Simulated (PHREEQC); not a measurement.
Part of a PHREEQC output (ion-association model, phreeqc.dat) (species under 1e-09 mol/kgw left out):

```
Initial solution 1.

-----------------------------Solution composition------------------------------

	Elements           Molality       Moles

	Cl                1.900e-02   1.900e-02
	F                 1.740e-03   1.740e-03
	Na                1.900e-02   1.900e-02
	Si                2.900e-04   2.900e-04

----------------------------Description of solution----------------------------

                                       pH  =   3.119      Charge balance
                                       pe  =   4.000
    Specific Conductance (µS/cm,  25°C)  = 2491
                        Density (g/cm³)  =   0.99787
                               Volume (L)  =   1.00331
                        Activity of water  =   0.999
                 Ionic strength (mol/kgw)  =   1.987e-02
                       Mass of water (kg)  =   1.000e+00
                 Total alkalinity (eq/kg)  =  -1.740e-03
                       Temperature (°C)  =  25.00
                  Electrical balance (eq)  =  -9.261e-14
 Percent error, 100*(Cat-|An|)/(Cat+|An|)  =  -0.00
                               Iterations  =  11
                                  Total H  = 1.110151e+02
                                  Total O  = 5.550728e+01

----------------------------Distribution of species----------------------------

                                               Log       Log       Log    mole V
   Species          Molality    Activity  Molality  Activity     Gamma  cm³/mol

   H+              8.546e-04   7.603e-04    -3.068    -3.119    -0.051      0.00
   H2O             5.551e+01   9.993e-01     1.744    -0.000     0.000     18.07
Cl            1.900e-02
   Cl-             1.900e-02   1.650e-02    -1.721    -1.782    -0.061     18.18
F             1.740e-03
   F-              7.957e-04   6.900e-04    -3.099    -3.161    -0.062     -1.21
   HF              7.832e-04   7.868e-04    -3.106    -3.104     0.002     12.50
   SiF6-2          2.496e-05   1.458e-05    -4.603    -4.836    -0.234     42.98
   NaF             6.556e-06   6.586e-06    -5.183    -5.181     0.002      7.26
   HF2-            2.392e-06   2.083e-06    -5.621    -5.681    -0.060     22.16
Na            1.900e-02
   Na+             1.899e-02   1.659e-02    -1.721    -1.780    -0.059     -1.32
   NaF             6.556e-06   6.586e-06    -5.183    -5.181     0.002      7.26
Si            2.900e-04
   H4SiO4          2.650e-04   2.663e-04    -3.577    -3.575     0.002     52.08
   SiF6-2          2.496e-05   1.458e-05    -4.603    -4.836    -0.234     42.98

------------------------------Saturation indices-------------------------------

  Phase               SI** log IAP   log K(298 K,   1 atm)

  Chalcedony       -0.02     -3.57   -3.55  SiO2
  H2(g)           -14.29    -17.39   -3.10  H2
  H2O(g)           -1.50     -0.00    1.50  H2O
  Halite           -5.13     -3.56    1.57  NaCl
  O2(g)           -54.71    -57.60   -2.89  O2
  Quartz            0.41     -3.57   -3.98  SiO2
  SiO2(a)          -0.86     -3.57   -2.71  SiO2

**For a gas, SI = log10(fugacity). Fugacity = pressure * phi / 1 atm.
  For ideal gases, phi = 1.
```

Q: What share of the Si does its main species hold, and what mean charge does dissolved Si carry?

A: H4SiO4 holds 91 % of the Si; over all its species the charge per Si is -0.17.

Precipitation was switched off in this run. Saturation is exceeded, for instance for Quartz (slow to form); the values hold only as long as no solid forms. SiF6-2 is the database's only silicon fluoride. Rows of some solids may be left out of the saturation table. The pe isn't typed and stays at its default of 4, so the indices of metals, sulfur and redox gases mean little.
